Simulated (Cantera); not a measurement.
A freely propagating, adiabatic, planar premixed flame of 5.57 % C₂H₄, 22.0 % O₂, 72.4 % N₂, unburnt at 525 K and 113 Torr; mixture-averaged transport, grid criteria slope 0.08 and curve 0.16, no radiation.

Computed with Cantera and GRI-Mech 3.0 (53 species, 325 reactions). GRI-Mech 3.0 was tuned for natural gas; its chemistry of ethylene as a main component is partial and can be far from experiment. Burning velocities carry a grid error of a few per cent, more on coarse grids.

x: mole fraction of selected species; z is measured from the peak of heat release.

| z (mm) | T (K) | u (m/s) | x C₂H₄ | x O₂ | x CH₂ | x C₂H₂ | x HCO | x H₂O₂ |
|---|---|---|---|---|---|---|---|---|
| -4.49 | 525 | 2.32 | 0.0557 | 0.220 | <1e-8 | <1e-8 | <1e-8 | <1e-8 |
| -2.99 | 525 | 2.33 | 0.0557 | 0.220 | <1e-8 | 1.97e-8 | <1e-8 | ___ |
| -2.25 | 526 | 2.33 | 0.0556 | 0.220 | <1e-8 | 2.22e-7 | <1e-8 | ___ |
| -1.50 | 534 | 2.37 | 0.0554 | 0.219 | <1e-8 | 2.78e-6 | 1.71e-8 | ___ |
| -0.749 | 739 | 3.32 | 0.0484 | 0.202 | 1.55e-6 | 0.000161 | 4.46e-6 | ___ |
| -0.374 | 1125 | 5.15 | 0.0309 | 0.168 | 1.58e-5 | 0.000789 | 6.07e-5 | ___ |
| 0 | 1526 | 7.09 | 0.00934 | 0.125 | 5.15e-5 | 0.00131 | 0.000140 | ___ |
| 0.374 | 1727 | 8.09 | 0.000976 | 0.0962 | 3.24e-5 | 0.000371 | 6.19e-5 | ___ |
| 0.749 | 1776 | 8.33 | 4.21e-5 | 0.0830 | 3.73e-6 | 2.29e-5 | 7.12e-6 | ___ |
| 1.50 | 1802 | 8.42 | 6.15e-8 | 0.0734 | 2.13e-8 | 3.98e-8 | 6.26e-8 | ___ |
| 2.99 | 1834 | 8.53 | <1e-8 | 0.0675 | <1e-8 | <1e-8 | 1.66e-8 | ___ |
| 5.99 | 1874 | 8.68 | <1e-8 | 0.0648 | <1e-8 | <1e-8 | 1.30e-8 | ___ |
| 12.0 | 1930 | 8.90 | <1e-8 | 0.0636 | <1e-8 | <1e-8 | <1e-8 | ___ |

Q: Some entries are withheld; supply them.

A: 
- -2.99, x H₂O₂: 5.22e-8
- -2.25, x H₂O₂: 4.60e-7
- -1.50, x H₂O₂: 3.75e-6
- -0.749, x H₂O₂: 3.10e-5
- -0.374, x H₂O₂: 4.07e-5
- 0, x H₂O₂: 5.64e-6
- 0.374, x H₂O₂: 2.68e-7
- 0.749, x H₂O₂: 1.09e-7
- 1.50, x H₂O₂: 9.72e-8
- 2.99, x H₂O₂: 8.86e-8
- 5.99, x H₂O₂: 7.62e-8
- 12.0, x H₂O₂: 6.08e-8
